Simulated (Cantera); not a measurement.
Charge: 1 mol CHF₃, 0.032 mol CH₄, equilibrated at 3052 °C and 0.170 bar.

Equilibrium computed with Cantera from the NASA thermochemical tables; the gas is ideal and each condensed phase is pure. Candidate condensed phases: C, C₆H₆, C₇H₈, C₈H₁₈; 95 gas species. Equilibrium is a limit: real reactors are often held back by kinetics, nucleation or transport.

Base state: F 0.438, HF 0.362, CF 0.0926, CF₂ 0.0462, C₃ 0.0412, H 0.00777, C 0.00484, C₂ 0.00447 (mole fractions); condensed: C(graphite).

Q: What changes in the equilibrium state with this change: CH₄ from 0.032 to 0.089 mol?

A: 
```csv
species,before,after
HF,0.362,0.429
F,0.438,0.389
CF,0.0926,0.0822
H,0.00777,0.0103
CF₂,0.0462,0.0364
C₃,0.0412,0.0412
C₂H₂ (acetylene),9.84e-6,1.75e-5
H₂,6.77e-5,0.000120
CF₃,0.000124,8.66e-5
C₂H,0.000294,0.000392
"C(graphite), mol",0.156,0.263
```

Q: What changes in the equilibrium state with this change: pressure from 0.170 bar to 0.100 bar?

A: 
| species | before | after |
|---|---|---|
| F | 0.438 | 0.455 |
| HF | 0.362 | 0.341 |
| CF | 0.0926 | 0.0899 |
| CF₂ | 0.0462 | 0.0274 |
| H | 0.00777 | 0.0120 |
| C₃ | 0.0412 | 0.0572 |
| CF₃ | 0.000124 | 4.48e-5 |
| C₂F₂ | 5.97e-5 | 3.31e-5 |
| C | 0.00484 | 0.00769 |
| C(graphite), mol | 0.156 | 0 |
